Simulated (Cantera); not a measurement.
What does this Cantera script print?

```python
import numpy as np
import cantera as ct

gas = ct.Solution("gri30.yaml")
gas.TPX = 725, 110000, {'C2H4': 1, 'O2': 6.12, 'N2': 23}
inlet = ct.Reservoir(gas, clone=True)
gas.equilibrate("HP")  # start burning
reactor = ct.IdealGasConstPressureReactor(gas, energy="on", clone=False)
exhaust = ct.Reservoir(gas, clone=True)
tau = [0.059, 0.023, 0.009, 0.0035, 0.0014, 0.00054, 0.00021, 8.2e-05, 3.2e-05][0]
for a, b in ((inlet, reactor), (reactor, exhaust)):
    ct.MassFlowController(a, b, mdot=lambda t: reactor.mass / tau)
net = ct.ReactorNet([reactor])
show = ['C2H4', 'O2', 'C2H', 'CO', 'HCO', 'N2O', 'H2']

rows = []
print(f"{'tau/s':>10s}{'T/K':>9s}" + "".join(f"{s:>11s}" for s in show))
for tau in [0.059, 0.023, 0.009, 0.0035, 0.0014, 0.00054, 0.00021, 8.2e-05, 3.2e-05]:
    net.initial_time = 0.0
    net.advance(30 * tau)
    before = gas.X
    net.advance(40 * tau)
    drift = np.max(np.abs(gas.X - before) / (gas.X + 1e-9))
    rows.append([gas.T, *gas[show].X, drift])
    print(f"{tau:10.3e}{gas.T:9.1f}" + "".join(f"{x:11.3e}" for x in gas[show].X))
```

Result:

```
     tau/s      T/K       C2H4         O2        C2H         CO        HCO        N2O         H2
 5.900e-02   1914.2  4.038e-06  1.032e-01  2.810e-09  6.750e-04  1.632e-08  5.992e-07  1.175e-04
 2.300e-02   1905.1  7.057e-06  1.032e-01  4.793e-09  1.200e-03  4.483e-08  7.348e-07  2.043e-04
 9.000e-03   1889.8  1.202e-05  1.033e-01  7.696e-09  2.121e-03  1.235e-07  7.750e-07  3.555e-04
 3.500e-03   1865.0  2.060e-05  1.035e-01  1.180e-08  3.680e-03  3.412e-07  7.153e-07  6.043e-04
 1.400e-03   1828.2  3.592e-05  1.040e-01  1.712e-08  6.087e-03  9.016e-07  6.122e-07  9.635e-04
 5.400e-04   1772.9  6.910e-05  1.053e-01  2.444e-08  9.994e-03  2.424e-06  5.007e-07  1.461e-03
 2.100e-04   1697.7  1.530e-04  1.082e-01  3.476e-08  1.628e-02  6.347e-06  3.955e-07  2.052e-03
 8.200e-05   1596.1  4.619e-04  1.153e-01  5.526e-08  2.680e-02  1.664e-05  2.621e-07  2.901e-03
 3.200e-05    725.0  3.320e-02  2.032e-01 -1.957e-35  2.280e-15  1.089e-23  3.002e-21  3.737e-16
```

Computed with Cantera and GRI-Mech 3.0 (53 species, 325 reactions). GRI-Mech 3.0 was tuned for natural gas; its chemistry of ethylene as a main component is partial and can be far from experiment.
